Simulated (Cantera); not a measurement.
A perfectly stirred reactor is fed with 56.9 % CH4, 41.5 % CO2, 1.54 % N2, at 1.00 bar; it is held at 1673 K, and followed from long to short residence time.

Detailed kinetics in Cantera: GRI-Mech 3.0 (53 species, 325 reactions).

x: mole fraction; the columns are a selection and need not sum to one.

```csv
τ (s),x CH4,x CO2,x O,x CO,x C2H6
0.66,0.0522,0.0430,4.50e-11,0.299,2.61e-5
0.16,(withheld),(withheld),5.16e-11,(withheld),(withheld)
0.040,0.195,0.191,4.42e-11,0.133,0.000324
0.010,0.345,0.318,2.69e-11,0.0418,0.000888
0.0025,0.473,0.387,1.34e-11,0.00707,0.00176
0.00061,0.545,0.411,4.20e-12,(withheld),0.00182
0.00015,0.565,0.415,1.29e-12,4.78e-5,0.000586
```

Task: What belongs in the gaps?

Result: 
- 0.16, x CH4: 0.0977
- 0.16, x CO2: 0.0886
- 0.16, x CO: 0.228
- 0.16, x C2H6: 9.41e-5
- 0.00061, x CO: 0.000683
